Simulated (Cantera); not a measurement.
An isothermal, constant-pressure homogeneous reactor starts with 1.76 % C2H4, 0.498 % O2, 97.7 % N2, equivalence ratio 11, at 1250 K and 10.9 atm.

Computed with Cantera and GRI-Mech 3.0 (53 species, 325 reactions). GRI-Mech 3.0 was tuned for natural gas; its chemistry of ethylene as a main component is partial and can be far from experiment. GRI-Mech 3.0 stops at C3 and has no aromatics, soot or wall deposition, so with more carbon than oxygen in the feed, carbon stays in small species such as C2H2 where larger ones or solid carbon would form.

**Question.** Predict: x(C2H4) at 200 s; x(H2O) at 200 s; x(CH4) at 200 s; x(CH3) at 200 s.

**Answer.** 
```json
{
  "x(C2H4) at 200 s": "0.00243 (gas-phase equilibrium 0.000740)",
  "x(H2O) at 200 s": "0.00121 (gas-phase equilibrium 2.19e-8)",
  "x(CH4) at 200 s": "0.00808 (gas-phase equilibrium 0.00791)",
  "x(CH3) at 200 s": "3.13e-7 (gas-phase equilibrium 2.29e-7)"
}
```
